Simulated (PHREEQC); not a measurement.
Part of a PHREEQC output (ion-association model, wateq4f.dat) (species under 1e-09 mol/kgw left out):

```
Initial solution 1.

-----------------------------Solution composition------------------------------

	Elements           Molality       Moles

	B                 1.500e-03   1.500e-03
	K                 1.900e-04   1.900e-04
	S(6)              2.509e-02   2.509e-02

----------------------------Description of solution----------------------------

                                       pH  =   1.506      Charge balance
                                       pe  =   4.000
                        Activity of water  =   0.999
                 Ionic strength (mol/kgw)  =   4.791e-02
                       Mass of water (kg)  =   1.000e+00
                 Total alkalinity (eq/kg)  =  -5.000e-02
                       Temperature (°C)  =   6.20
                  Electrical balance (eq)  =   6.830e-14
 Percent error, 100*(Cat-|An|)/(Cat+|An|)  =   0.00
                               Iterations  =   9
                                  Total H  = 1.110669e+02
                                  Total O  = 5.561110e+01

----------------------------Distribution of species----------------------------

                                               Log       Log       Log    mole V
   Species          Molality    Activity  Molality  Activity     Gamma  cm³/mol

   H+              3.631e-02   3.119e-02    -1.440    -1.506    -0.066      0.00
   H2O             5.551e+01   9.989e-01     1.744    -0.000     0.000     18.02
B             1.500e-03
   H3BO3           1.500e-03   1.517e-03    -2.824    -2.819     0.005     (0)
K             1.900e-04
   K+              1.851e-04   1.518e-04    -3.733    -3.819    -0.086     (0)
   KSO4-           4.897e-06   4.090e-06    -5.310    -5.388    -0.078     (0)
S(6)          2.509e-02
   HSO4-           1.369e-02   1.133e-02    -1.864    -1.946    -0.082     (0)
   SO4-2           1.141e-02   5.440e-03    -1.943    -2.264    -0.321     (0)
   KSO4-           4.897e-06   4.090e-06    -5.310    -5.388    -0.078     (0)

------------------------------Saturation indices-------------------------------

  Phase               SI** log IAP   log K(279 K,   1 atm)

  H2(g)           -11.01    -14.08   -3.06  H2
  H2O(g)           -2.03     -0.00    2.03  H2O
  O2(g)           -67.98    -70.71   -2.73  O2

**For a gas, SI = log10(fugacity). Fugacity = pressure * phi / 1 atm.
  For ideal gases, phi = 1.
```

What share of the K does its main species hold, and what mean charge does dissolved K carry?

K+ holds 97 % of the K; over all its species the charge per K is 0.95.

Precipitation was switched off in this run. Away from 25 °C the constants follow the database's enthalpies or fits; those with neither stay at their 25 °C values. Rows of some solids may be left out of the saturation table. The pe isn't typed and stays at its default of 4, so the indices of metals, sulfur and redox gases mean little. Solids whose constants lack an enthalpy keep their 25 °C log K in the table.
